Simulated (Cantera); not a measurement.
**CCl4 + H2 (fluorocarbon and chlorocarbon gases)**

Input: 1 mol CCl4, 0.47 mol H2, equilibrated at 1650 K and 0.110 bar.

Equilibrium computed with Cantera from the NASA thermochemical tables; the gas is ideal and each condensed phase is pure. Candidate condensed phases: C, C6H6, C7H8, C8H18; 91 gas species. Rates play no part.

| Quantity | Result |
|---|---|
| x(Cl2) | 0.395 |
| x(HCl) | 0.328 |
| x(Cl) | 0.278 |
| x(C2Cl2) | 1.72e-5 |
| x(CCl3) | 2.05e-6 |
| x(CCl4) | 1.88e-6 |
| x(CCl2) | 1.08e-6 |
| n(C(graphite)) | 1.000 mol |
| gas amount | 2.868 mol |
